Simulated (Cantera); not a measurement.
An adiabatic, constant-pressure homogeneous reactor starts with 4.05 % C2H4, 12.1 % O2, 83.8 % N2, equivalence ratio 1.0, at 1475 K and 1.10 bar.

Cantera simulation using GRI-Mech 3.0 (53 species, 325 reactions); the numbers are that mechanism's predictions, not measurements. GRI-Mech 3.0 was tuned for natural gas; its chemistry of ethylene as a main component is partial and can be far from experiment.

x: mole fraction; the columns are a selection and need not sum to one.

```
t (s)     T (K)  x C2H4    x O2    x CH2O      x OH       x O
--------  -----  ------  ------  --------  --------  --------
3.00e-6    1475  0.0405   0.121   1.07e-9  7.56e-10  6.21e-10
8.23e-6    1475  0.0405   0.121       ___       ___       ___
2.26e-5    1475  0.0405   0.121   3.32e-6   1.41e-6   9.84e-7
6.20e-5    2124  <1e-12  0.0282  6.91e-10   0.00988    0.0108
0.000170   2276  <1e-12  0.0206  1.16e-10    0.0106   0.00883
0.000468   2434  <1e-12     ___  8.49e-11       ___       ___
0.00128    2542  <1e-12  0.0131  6.02e-11   0.00762   0.00255
0.00352    2565  <1e-12  0.0116  5.55e-11   0.00699   0.00205
0.00967    2560  <1e-12  0.0107  5.67e-11   0.00676   0.00192
0.0265     2558  <1e-12  0.0103  5.74e-11   0.00664   0.00186
0.0729     2557  <1e-12  0.0103  5.74e-11   0.00664   0.00186
0.200      2557  <1e-12  0.0103  5.74e-11   0.00664   0.00186
```

### Question
Complete the blanks.

### Answer

- 8.23e-6, x CH2O: 1.62e-8
- 8.23e-6, x OH: 7.78e-9
- 8.23e-6, x O: 5.62e-9
- 0.000468, x O2: 0.0168
- 0.000468, x OH: 0.00936
- 0.000468, x O: 0.00481
